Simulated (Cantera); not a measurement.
Dilute partial oxidation

An isothermal, constant-pressure homogeneous reactor starts with 0.249 % C2H4, 0.348 % O2, 99.4 % N2, at 975 K and 11.0 bar.

Computed with Cantera and GRI-Mech 3.0 (53 species, 325 reactions). GRI-Mech 3.0 was tuned for natural gas; its chemistry of ethylene as a main component is partial and can be far from experiment. Below about 1000 K GRI-Mech 3.0 lacks low-temperature oxidation paths.

| t (s) | x C2H4 | x O2 | x CH2O | x HO2 | x NO | x CO |
|---|---|---|---|---|---|---|
| 5.00e-6 | 0.00249 | 0.00348 | <1e-12 | <1e-12 | <1e-12 | <1e-12 |
| 1.35e-5 | 0.00249 | 0.00348 | <1e-12 | <1e-12 | <1e-12 | <1e-12 |
| 3.64e-5 | 0.00249 | 0.00348 | <1e-12 | <1e-12 | <1e-12 | <1e-12 |
| 9.81e-5 | 0.00249 | 0.00348 | <1e-12 | <1e-12 | <1e-12 | <1e-12 |
| 0.000265 | 0.00249 | 0.00348 | <1e-12 | <1e-12 | <1e-12 | <1e-12 |
| 0.000714 | 0.00249 | 0.00348 | <1e-12 | <1e-12 | <1e-12 | <1e-12 |
| 0.00193 | 0.00249 | 0.00348 | <1e-12 | <1e-12 | <1e-12 | <1e-12 |
| 0.00519 | 0.00249 | 0.00348 | <1e-12 | <1e-12 | <1e-12 | <1e-12 |
| 0.0140 | 0.00249 | 0.00348 | <1e-12 | <1e-12 | <1e-12 | <1e-12 |
| 0.0378 | 0.00249 | 0.00348 | <1e-12 | <1e-12 | <1e-12 | <1e-12 |
| 0.102 | 0.00249 | 0.00348 | <1e-12 | <1e-12 | <1e-12 | <1e-12 |
| 0.275 | 0.00249 | 0.00348 | <1e-12 | 2.10e-12 | <1e-12 | 1.17e-12 |
| 0.741 | 0.00249 | 0.00348 | 9.64e-12 | 3.01e-11 | <1e-12 | 1.97e-11 |
| 2.00 | 0.000583 | 0.000111 | 2.58e-5 | 3.33e-7 | 4.63e-12 | 0.00309 |
x: mole fraction; the columns are a selection and need not sum to one.

Equilibrium at this temperature and pressure: C2H4 1.55e-12, O2 <1e-12, CH2O 9.57e-11, HO2 <1e-12, NO <1e-12, CO 0.00377 (gas phase only).
